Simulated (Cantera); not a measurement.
Reactions in the system N-O-V

Standard-state values (1 bar) from the NASA 1993 polynomials, evaluated with Cantera. Values are per mole of reaction as written; species without (g) are pure solids or liquids, kept so even where they would boil at 1 bar. VN, VO: taken at fixed stoichiometry.

VO₂(g) + V = 2 VO

```
T (K)  ΔH° (kJ)  ΔS° (J/K)  ΔG° (kJ)  log10 K
-----  --------  ---------  --------  -------
300      -630.9     -215.9    -566.1    98.57
575      -623.9     -199.7    -509.1    46.25
775      -618.2     -191.1    -470.1    31.68
975      -611.7     -183.6    -432.6    23.18
1175     -604.3     -176.8    -396.6    17.63
1375     -596.2     -170.4    -361.9    13.75
1575     -587.3     -164.4    -328.4    10.89
1775     -577.7     -158.7    -296.1     8.71
```

2 VN + 8 V₂O₅ = 2 NO₂(g) + 9 V₂O₄

```
T (K)  ΔH° (kJ)  ΔS° (J/K)  ΔG° (kJ)  log10 K         condensed phases
-----  --------  ---------  --------  -------  -----------------------
300        62.8      292.8     -25.0     4.36  VN(s), V₂O₅(s), V₂O₄(s)
575       142.7      529.0    -161.5    14.67  VN(s), V₂O₅(s), V₂O₄(s)
775       139.4      524.1    -266.8    17.98  VN(s), V₂O₅(s), V₂O₄(s)
975      -383.4      -30.7    -353.5    18.94  VN(s), V₂O₅(l), V₂O₄(s)
1175     -396.6      -43.1    -346.0    15.38  VN(s), V₂O₅(l), V₂O₄(s)
1375     -402.4      -47.7    -336.8    12.79  VN(s), V₂O₅(l), V₂O₄(s)
1575     -401.1      -46.9    -327.3    10.85  VN(s), V₂O₅(l), V₂O₄(s)
1775     -393.0      -42.1    -318.3     9.37  VN(s), V₂O₅(l), V₂O₄(s)
```
